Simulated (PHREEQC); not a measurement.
PHREEQC input (ion-association model, phreeqc.dat):

```
SOLUTION 1
  temp 25
  units mol/kgw
  pH 7 charge
  Cl 0.02
  Cu(2) 0.01
  B 0.00011
  F 0.00044
END
```

Output (species under 1e-08 mol/kgw left out):

```
Initial solution 1.

-----------------------------Solution composition------------------------------

	Elements           Molality       Moles

	B                 1.100e-04   1.100e-04
	Cl                2.000e-02   2.000e-02
	Cu(2)             1.000e-02   1.000e-02
	F                 4.400e-04   4.400e-04

----------------------------Description of solution----------------------------

                                       pH  =   3.539      Charge balance
                                       pe  =   4.000
    Specific Conductance (µS/cm,  25°C)  = 2313
                        Density (g/cm³)  =   0.99829
                               Volume (L)  =   1.00308
                        Activity of water  =   0.999
                 Ionic strength (mol/kgw)  =   2.971e-02
                       Mass of water (kg)  =   1.000e+00
                 Total alkalinity (eq/kg)  =  -4.400e-04
                       Temperature (°C)  =  25.00
                  Electrical balance (eq)  =   2.004e-16
 Percent error, 100*(Cat-|An|)/(Cat+|An|)  =   0.00
                               Iterations  =  10
                                  Total H  = 1.110132e+02
                                  Total O  = 5.550655e+01

----------------------------Distribution of species----------------------------

                                               Log       Log       Log    mole V
   Species          Molality    Activity  Molality  Activity     Gamma  cm³/mol

   H+              3.305e-04   2.890e-04    -3.481    -3.539    -0.058      0.00
   H2O             5.551e+01   9.995e-01     1.744    -0.000     0.000     18.07
B             1.100e-04
   H3BO3           1.099e-04   1.106e-04    -3.959    -3.956     0.003     39.23
   BF2(OH)2-       1.038e-07   8.829e-08    -6.984    -7.054    -0.070     (0)
   BF(OH)3-        1.317e-08   1.120e-08    -7.880    -7.951    -0.070     (0)
Cl            2.000e-02
   Cl-             1.972e-02   1.669e-02    -1.705    -1.778    -0.072     18.21
   CuCl+           2.804e-04   2.378e-04    -3.552    -3.624    -0.072      0.77
   CuCl2           2.116e-06   2.131e-06    -5.674    -5.671     0.003     31.02
Cu(2)         1.000e-02
   Cu+2            9.688e-03   5.294e-03    -2.014    -2.276    -0.262    -26.23
   CuCl+           2.804e-04   2.378e-04    -3.552    -3.624    -0.072      0.77
   CuF+            2.882e-05   2.450e-05    -4.540    -4.611    -0.070     (0)
   CuCl2           2.116e-06   2.131e-06    -5.674    -5.671     0.003     31.02
   CuOH+           2.159e-07   1.831e-07    -6.666    -6.737    -0.072     (0)
   Cu2(OH)2+2      2.806e-08   1.466e-08    -7.552    -7.834    -0.282     (0)
F             4.400e-04
   F-              3.012e-04   2.544e-04    -3.521    -3.595    -0.073     -1.18
   HF              1.095e-04   1.103e-04    -3.961    -3.958     0.003     12.50
   CuF+            2.882e-05   2.450e-05    -4.540    -4.611    -0.070     (0)
   HF2-            1.266e-07   1.076e-07    -6.898    -6.968    -0.070     22.19
   BF2(OH)2-       1.038e-07   8.829e-08    -6.984    -7.054    -0.070     (0)
   BF(OH)3-        1.317e-08   1.120e-08    -7.880    -7.951    -0.070     (0)

------------------------------Saturation indices-------------------------------

  Phase               SI** log IAP   log K(298 K,   1 atm)

  H2(g)           -15.13    -18.23   -3.10  H2
  H2O(g)           -1.50     -0.00    1.50  H2O
  O2(g)           -53.03    -55.92   -2.89  O2

**For a gas, SI = log10(fugacity). Fugacity = pressure * phi / 1 atm.
  For ideal gases, phi = 1.
```

This is a speciation only: nothing precipitates in the calculation. Complexes and solids missing from the database can't appear. Real BF4- forms and hydrolyses slowly; the run takes it at equilibrium. Rows of some solids may be left out of the saturation table. The pe isn't typed and stays at its default of 4, so the indices of metals, sulfur and redox gases mean little.
